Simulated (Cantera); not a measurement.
An isothermal, constant-pressure homogeneous reactor starts with 9.80 % C2H6, 1.16 % O2, 89.0 % N2, equivalence ratio 30, at 1498 K and 500000 Pa.

Cantera simulation using GRI-Mech 3.0 (53 species, 325 reactions); the numbers are that mechanism's predictions, not measurements. GRI-Mech 3.0 stops at C3 and has no aromatics, soot or wall deposition, so with more carbon than oxygen in the feed, carbon stays in small species such as C2H2 where larger ones or solid carbon would form.

x: mole fraction; the columns are a selection and need not sum to one.

```
t (s)       x C2H6      x O2     x HCO        x OH        x CO      x NO    x CH4
--------  --------  --------  --------  ----------  ----------  --------  -------
6.00e-5     0.0452   0.00707   2.57e-6     1.52e-6     0.00224  6.88e-10  0.00952
0.000360   0.00174  0.000469   1.02e-7     6.48e-8      0.0110   1.53e-9   0.0240
0.00216   0.000123   2.58e-5   1.28e-9     9.50e-9      0.0128   1.27e-9   0.0263
0.0129     4.47e-5   2.54e-7  3.41e-10     5.36e-9      0.0129   1.08e-9   0.0270
0.0775     3.80e-5    <1e-12  3.12e-10     4.91e-9      0.0129  3.12e-10   0.0289
0.464      3.89e-5    <1e-12  2.85e-10  (withheld)      0.0132  1.23e-12   0.0341
2.78       3.97e-5    <1e-12  3.11e-10  (withheld)  (withheld)    <1e-12   0.0361
16.7       4.03e-5    <1e-12  4.04e-10    6.20e-10      0.0190    <1e-12   0.0371
100        4.05e-5    <1e-12  4.28e-10      <1e-12      0.0200    <1e-12   0.0373
```

Question: Some entries are withheld; supply them.

Answer: 
- 0.464, x OH: 4.32e-9
- 2.78, x OH: 3.14e-9
- 2.78, x CO: 0.0148
